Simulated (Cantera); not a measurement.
Input: 1 mol Fe3O4, a varied amount of H2O, equilibrated at 1.80 bar.

Points: T (K) = 1223, 1273, 1323, 1373, 1423, 1473, 1523, 1573, 1623, 1673, 1723, 1773; n(H2O) (mol) = 0.047, 0.081, 0.14, 0.24, 0.41, 0.7, 1.2.

Cantera's Mixture.equilibrate('TP', solver="vcs", rtol=1e-11, max_steps=5000) on the NASA tables stopped like this:

```
*******************************************************************************
CanteraError thrown by VCS_SOLVE::solve_tp_inner:
vcs_solve_TP: ERROR on step change wt[14:Fe(OH)3(s)]: -2.7755575615628914e-17 < 0.0
*******************************************************************************
```

### Question
What got this run through?

### Answer
One answer among several that fit: The failure is numerical, not chemical. The same input converged with solver="gibbs", rtol=1e-10, max_steps=50000, and the result passed a check of the equilibrium conditions:
```
   1223      0.047  Fe2O3(s) + Fe3O4(s)
   1223      0.081  Fe2O3(s) + Fe3O4(s)
   1223       0.14  Fe2O3(s) + Fe3O4(s)
   1223       0.24  Fe2O3(s) + Fe3O4(s)
   1223       0.41  Fe2O3(s) + Fe3O4(s)
   1223        0.7  Fe2O3(s) + Fe3O4(s)
   1223        1.2  Fe2O3(s) + Fe3O4(s)
   1273      0.047  Fe2O3(s) + Fe3O4(s)
   1273      0.081  Fe2O3(s) + Fe3O4(s)
   1273       0.14  Fe2O3(s) + Fe3O4(s)
   1273       0.24  Fe2O3(s) + Fe3O4(s)
   1273       0.41  Fe2O3(s) + Fe3O4(s)
   1273        0.7  Fe2O3(s) + Fe3O4(s)
   1273        1.2  Fe2O3(s) + Fe3O4(s)
   1323      0.047  Fe3O4(s)
   1323      0.081  Fe3O4(s)
   1323       0.14  Fe3O4(s)
   1323       0.24  Fe3O4(s)
   1323       0.41  Fe3O4(s)
   1323        0.7  Fe3O4(s)
   1323        1.2  Fe3O4(s)
   1373      0.047  Fe3O4(s)
   1373      0.081  Fe3O4(s)
   1373       0.14  Fe3O4(s)
   1373       0.24  Fe3O4(s)
   1373       0.41  Fe3O4(s)
   1373        0.7  Fe3O4(s)
   1373        1.2  Fe3O4(s)
   1423      0.047  Fe3O4(s)
   1423      0.081  Fe3O4(s)
   1423       0.14  Fe3O4(s)
   1423       0.24  Fe3O4(s)
   1423       0.41  Fe3O4(s)
   1423        0.7  Fe3O4(s)
   1423        1.2  Fe3O4(s)
   1473      0.047  Fe3O4(s)
   1473      0.081  Fe3O4(s)
   1473       0.14  Fe3O4(s)
   1473       0.24  Fe3O4(s)
   1473       0.41  Fe3O4(s)
   1473        0.7  Fe3O4(s)
   1473        1.2  Fe3O4(s)
   1523      0.047  Fe3O4(s)
   1523      0.081  Fe3O4(s)
   1523       0.14  Fe3O4(s)
   1523       0.24  Fe3O4(s)
   1523       0.41  Fe3O4(s)
   1523        0.7  Fe3O4(s)
   1523        1.2  Fe3O4(s)
   1573      0.047  Fe3O4(s)
   1573      0.081  Fe3O4(s)
   1573       0.14  Fe3O4(s)
   1573       0.24  Fe3O4(s)
   1573       0.41  Fe3O4(s)
   1573        0.7  Fe3O4(s)
   1573        1.2  Fe3O4(s)
   1623      0.047  Fe3O4(s)
   1623      0.081  Fe3O4(s)
   1623       0.14  Fe3O4(s)
   1623       0.24  Fe3O4(s)
   1623       0.41  Fe3O4(s)
   1623        0.7  Fe3O4(s)
   1623        1.2  Fe3O4(s)
   1673      0.047  Fe3O4(s)
   1673      0.081  Fe3O4(s)
   1673       0.14  Fe3O4(s)
   1673       0.24  Fe3O4(s)
   1673       0.41  Fe3O4(s)
   1673        0.7  Fe3O4(s)
   1673        1.2  Fe3O4(s)
   1723      0.047  Fe3O4(s)
   1723      0.081  Fe3O4(s)
   1723       0.14  Fe3O4(s)
   1723       0.24  Fe3O4(s)
   1723       0.41  Fe3O4(s)
   1723        0.7  Fe3O4(s)
   1723        1.2  Fe3O4(s)
   1773      0.047  Fe3O4(s)
   1773      0.081  Fe3O4(s)
   1773       0.14  Fe3O4(s)
   1773       0.24  Fe3O4(s)
   1773       0.41  Fe3O4(s)
   1773        0.7  Fe3O4(s)
   1773        1.2  Fe3O4(s)
```

The gas is ideal and each condensed phase is pure.
